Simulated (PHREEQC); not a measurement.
Part of a PHREEQC output (ion-association model, wateq4f.dat) (species under 1e-09 mol/kgw left out):

```
Initial solution 1.

-----------------------------Solution composition------------------------------

	Elements           Molality       Moles

	Cl                2.850e-03   2.850e-03
	P                 3.200e-03   3.200e-03
	S(6)              5.400e-03   5.400e-03
	Zn                5.400e-03   5.400e-03

----------------------------Description of solution----------------------------

                                       pH  =   2.428      Charge balance
                                       pe  =   4.000
                        Activity of water  =   1.000
                 Ionic strength (mol/kgw)  =   2.025e-02
                       Mass of water (kg)  =   1.000e+00
                 Total alkalinity (eq/kg)  =  -6.050e-03
                       Temperature (°C)  =  25.00
                  Electrical balance (eq)  =  -9.755e-18
 Percent error, 100*(Cat-|An|)/(Cat+|An|)  =  -0.00
                               Iterations  =   9
                                  Total H  = 1.110249e+02
                                  Total O  = 5.554062e+01

----------------------------Distribution of species----------------------------

                                               Log       Log       Log    mole V
   Species          Molality    Activity  Molality  Activity     Gamma  cm³/mol

   H+              4.198e-03   3.732e-03    -2.377    -2.428    -0.051      0.00
   H2O             5.551e+01   9.997e-01     1.744    -0.000     0.000     18.07
Cl            2.850e-03
   Cl-             2.831e-03   2.454e-03    -2.548    -2.610    -0.062     (0)
   ZnCl+           1.898e-05   1.649e-05    -4.722    -4.783    -0.061     (0)
   ZnCl2           4.217e-08   4.236e-08    -7.375    -7.373     0.002     (0)
P             3.200e-03
   H2PO4-          2.164e-03   1.894e-03    -2.665    -2.723    -0.058     (0)
   H3PO4           1.036e-03   1.041e-03    -2.985    -2.983     0.002     (0)
   HPO4-2          5.417e-08   3.151e-08    -7.266    -7.502    -0.235     (0)
S(6)          5.400e-03
   SO4-2           3.377e-03   1.961e-03    -2.471    -2.708    -0.236     (0)
   ZnSO4           1.142e-03   1.147e-03    -2.942    -2.940     0.002     (0)
   HSO4-           8.168e-04   7.115e-04    -3.088    -3.148    -0.060     (0)
   Zn(SO4)2-2      3.191e-05   1.829e-05    -4.496    -4.738    -0.242     (0)
Zn            5.400e-03
   Zn+2            4.207e-03   2.496e-03    -2.376    -2.603    -0.227     (0)
   ZnSO4           1.142e-03   1.147e-03    -2.942    -2.940     0.002     (0)
   Zn(SO4)2-2      3.191e-05   1.829e-05    -4.496    -4.738    -0.242     (0)
   ZnCl+           1.898e-05   1.649e-05    -4.722    -4.783    -0.061     (0)
   ZnCl2           4.217e-08   4.236e-08    -7.375    -7.373     0.002     (0)

------------------------------Saturation indices-------------------------------

  Phase               SI** log IAP   log K(298 K,   1 atm)

  Bianchite        -3.55     -5.31   -1.76  ZnSO4:6H2O
  Goslarite        -3.35     -5.31   -1.96  ZnSO4:7H2O
  H2(g)           -12.86    -16.01   -3.15  H2
  H2O(g)           -1.51     -0.00    1.51  H2O
  O2(g)           -57.48    -60.37   -2.89  O2
  Zincite(c)       -8.89      2.25   11.14  ZnO
  Zincosite        -8.32     -5.31    3.01  ZnSO4
  Zn(OH)2-a       -10.20      2.25   12.45  Zn(OH)2
  Zn(OH)2-b        -9.50      2.25   11.75  Zn(OH)2
  Zn(OH)2-c        -9.95      2.25   12.20  Zn(OH)2
  Zn(OH)2-e        -9.25      2.25   11.50  Zn(OH)2
  Zn(OH)2-g        -9.46      2.25   11.71  Zn(OH)2
  Zn2(OH)2SO4     -10.56     -3.06    7.50  Zn2(OH)2SO4
  Zn2(OH)3Cl      -15.73     -0.53   15.20  Zn2(OH)3Cl
  Zn3(PO4)2:4w    -10.61    -42.65  -32.04  Zn3(PO4)2:4H2O
  Zn3O(SO4)2      -27.39     -8.37   19.02  ZnO:2ZnSO4
  Zn4(OH)6SO4     -26.95      1.45   28.40  Zn4(OH)6SO4
  Zn5(OH)8Cl2     -37.31      1.19   38.50  Zn5(OH)8Cl2
  ZnCl2           -14.85     -7.82    7.03  ZnCl2
  ZnMetal         -36.36    -10.60   25.76  Zn
  ZnO(a)           -9.06      2.25   11.31  ZnO
  ZnSO4:H2O        -4.74     -5.31   -0.57  ZnSO4:H2O

**For a gas, SI = log10(fugacity). Fugacity = pressure * phi / 1 atm.
  For ideal gases, phi = 1.
```

Task: What share of the S does its main species hold, and what mean charge does dissolved S carry?

Result: SO4-2 holds 63 % of the S; over all its species the charge per S is -1.41.

No solid was allowed to form. Complexes and solids missing from the database can't appear. H3PO4, which wateq4f.dat lacks, is added to it with the constant of phreeqc.dat. The database has no phosphate complexes of Zn. Rows of some solids may be left out of the saturation table. The pe isn't typed and stays at its default of 4, so the indices of metals, sulfur and redox gases mean little.
